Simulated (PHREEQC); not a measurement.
Solution (20 °C): 83 mmol/kgw NH3, 0.36 mmol/kgw H4SiO4 and 51 mmol/kgw (CH3)4NCl. Closed to the air; pH follows from the charge balance.

All values are PHREEQC results (ion-association model, wateq4f.dat), not measurements.

Problem. Give the saturation index SI = log(IAP/K) of Chalcedony (SiO2), Quartz (SiO2), SiO2(a) (SiO2), before anything precipitates. Which could form?

Solution. Chalcedony -1.22; Quartz -0.77; SiO2(a) -2.08. All of them are undersaturated. (pH 11.19.)

(CH3)4N+ isn't in the database: it is added as a free cation with an ion size of 4 Å.
